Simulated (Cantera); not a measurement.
Cantera with NASA thermochemical tables; ideal gases at 1 bar, condensed phases pure. Values are per mole of reaction as written; species without (g) are pure solids or liquids, kept so even where they would boil at 1 bar.

5 Cr + 3 NO(g) → 3 CrN + Cr2O3, with ΔH° = -1760.7 kJ and ΔS° = -558.5 J/K at 300 K.

### Question
How far is the shortcut ΔG° ≈ ΔH°(300 K) − T·ΔS°(300 K) from the full temperature-dependent value at 898, 998, 1098, 1198, 1298, 1398, 1498, 1598, 1698 K?

### Answer
```json
[
 {"T (K)": "898", "shortcut (kJ)": "-1259.2", "full (kJ)": "-1277.1", "difference (kJ)": "17.9", "difference in log10 K": "-1.04"},
 {"T (K)": "998", "shortcut (kJ)": "-1203.3", "full (kJ)": "-1226.1", "difference (kJ)": "22.8", "difference in log10 K": "-1.19"},
 {"T (K)": "1098", "shortcut (kJ)": "-1147.5", "full (kJ)": "-1175.3", "difference (kJ)": "27.8", "difference in log10 K": "-1.32"},
 {"T (K)": "1198", "shortcut (kJ)": "-1091.6", "full (kJ)": "-1124.7", "difference (kJ)": "33.1", "difference in log10 K": "-1.44"},
 {"T (K)": "1298", "shortcut (kJ)": "-1035.8", "full (kJ)": "-1074.2", "difference (kJ)": "38.4", "difference in log10 K": "-1.55"},
 {"T (K)": "1398", "shortcut (kJ)": "-979.9", "full (kJ)": "-1023.7", "difference (kJ)": "43.8", "difference in log10 K": "-1.64"},
 {"T (K)": "1498", "shortcut (kJ)": "-924.1", "full (kJ)": "-973.2", "difference (kJ)": "49.2", "difference in log10 K": "-1.71"},
 {"T (K)": "1598", "shortcut (kJ)": "-868.2", "full (kJ)": "-922.7", "difference (kJ)": "54.4", "difference in log10 K": "-1.78"},
 {"T (K)": "1698", "shortcut (kJ)": "-812.4", "full (kJ)": "-872.0", "difference (kJ)": "59.6", "difference in log10 K": "-1.83"}
]
```
The shortcut ignores the heat-capacity change of the reaction.
